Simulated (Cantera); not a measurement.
Input (Python, Cantera):

```python
import numpy as np
import cantera as ct

gas = ct.Solution("gri30.yaml")
gas.TPX = 1748, 1000000, {'C2H4': 1, 'O2': 1.76, 'N2': 6.64}
reactor = ct.IdealGasConstPressureReactor(gas, energy="on", clone=False)
net = ct.ReactorNet([reactor])
net.rtol, net.atol = 1e-08, 1e-16
show = ['C2H4', 'O2', 'HCO', 'H2', 'CO2']
times = np.geomspace(9e-06, 5, 12)

steps = ct.SolutionArray(gas, extra=["t"])
rows = []
print(f"{'t/s':>10s}{'T/K':>9s}{'P/Pa':>11s}" + "".join(f"{s:>11s}" for s in show))
for t in times:
    while net.time < t:
        t_next = net.step()
        steps.append(gas.state, t=t_next)
    rows.append([np.interp(t, steps.t, y) for y in (steps.T, steps.P, *steps(*show).X.T)])
    print(f"{t:10.3e}{rows[-1][0]:9.1f}{rows[-1][1]:11.4g}" + "".join(f"{x:11.3e}" for x in rows[-1][2:]))
rate = np.gradient(steps.T, steps.t)
print("integrator steps:", len(steps.t))
if steps.T.max() > steps.T[0] + 200:
    print(f"time of steepest temperature rise: {steps.t[rate.argmax()]:.4e} s")
gas.TPX = 1748, 1000000, {'C2H4': 1, 'O2': 1.76, 'N2': 6.64}
gas.equilibrate("HP")
print(f"equilibrium (HP): T = {gas.T:.1f} K  " + "  ".join(f"{s} {gas[s].X[0]:.3e}" for s in show))
```

It prints:

```
       t/s      T/K       P/Pa       C2H4         O2        HCO         H2        CO2
 9.000e-06   3101.7      1e+06  3.016e-17  8.574e-04  2.050e-06  7.174e-02  2.823e-02
 2.996e-05   3107.6      1e+06  3.780e-17  7.603e-04  1.999e-06  7.228e-02  2.810e-02
 9.971e-05   3102.7      1e+06  3.988e-17  7.219e-04  1.992e-06  7.284e-02  2.785e-02
 3.319e-04   3101.8      1e+06  4.024e-17  7.155e-04  1.991e-06  7.294e-02  2.780e-02
 1.105e-03   3101.8      1e+06  4.024e-17  7.155e-04  1.991e-06  7.294e-02  2.780e-02
 3.677e-03   3101.8      1e+06  4.024e-17  7.155e-04  1.991e-06  7.294e-02  2.780e-02
 1.224e-02   3101.8      1e+06  4.024e-17  7.155e-04  1.991e-06  7.294e-02  2.780e-02
 4.074e-02   3101.8      1e+06  4.024e-17  7.155e-04  1.991e-06  7.294e-02  2.780e-02
 1.356e-01   3101.8      1e+06  4.024e-17  7.155e-04  1.991e-06  7.294e-02  2.780e-02
 4.513e-01   3101.8      1e+06  4.024e-17  7.155e-04  1.991e-06  7.294e-02  2.780e-02
 1.502e+00   3101.8      1e+06  4.024e-17  7.155e-04  1.991e-06  7.294e-02  2.780e-02
 5.000e+00   3101.8      1e+06  4.024e-17  7.155e-04  1.991e-06  7.294e-02  2.780e-02
integrator steps: 1439
time of steepest temperature rise: 1.7161e-06 s
equilibrium (HP): T = 3101.8 K  C2H4 4.265e-17  O2 7.155e-04  HCO 1.991e-06  H2 7.294e-02  CO2 2.780e-02
```

Detailed kinetics in Cantera: GRI-Mech 3.0 (53 species, 325 reactions). GRI-Mech 3.0 was tuned for natural gas; its chemistry of ethylene as a main component is partial and can be far from experiment. Above 3000 K some thermodynamic fits are extrapolated.
